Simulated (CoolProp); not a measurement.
A single-stage vapour-compression cycle with the fluid: evaporating at 200.15 K (dew point), condensing at 228.15 K (bubble point), superheat 10 K, subcooling 8 K, compressor efficiency 0.65, no pressure losses. The same conditions are run with several fluids, on thermodynamics alone (safety and materials aside).

Values from CoolProp's reference Helmholtz-energy equation of state of each fluid (R125: Lemmon 2005; CHF3 (R23): Penoncello 2003; CH3F (R41): Lemmon 2006; R13: Platzer 1990; carbonyl sulfide: Lemmon 2006; hydrogen chloride: Thol 2018). The equations of Platzer and Polt are older, rougher fits.

```json
[
 {"fluid": "R125", "cooling COP": "4.36", "pressure ratio": "4.73", "discharge temperature (K)": "265.7", "refrigerating effect (kJ/kg)": "162", "volumetric capacity (kJ/m³)": "279"},
 {"fluid": "CHF3 (R23)", "cooling COP": "4.14", "pressure ratio": "3.52", "discharge temperature (K)": "290.3", "refrigerating effect (kJ/kg)": "213", "volumetric capacity (kJ/m³)": "1490"},
 {"fluid": "CH3F (R41)", "cooling COP": "4.07", "pressure ratio": "3.52", "discharge temperature (K)": "314.8", "refrigerating effect (kJ/kg)": "450", "volumetric capacity (kJ/m³)": "1230"},
 {"fluid": "R13", "cooling COP": "4.25", "pressure ratio": "3.24", "discharge temperature (K)": "269.2", "refrigerating effect (kJ/kg)": "132", "volumetric capacity (kJ/m³)": "1290"},
 {"fluid": "carbonyl sulfide", "cooling COP": "4.13", "pressure ratio": "4.17", "discharge temperature (K)": "323.4", "refrigerating effect (kJ/kg)": "306", "volumetric capacity (kJ/m³)": "326"},
 {"fluid": "hydrogen chloride", "cooling COP": "3.99", "pressure ratio": "3.34", "discharge temperature (K)": "337.2", "refrigerating effect (kJ/kg)": "406", "volumetric capacity (kJ/m³)": "1680"}
]
```
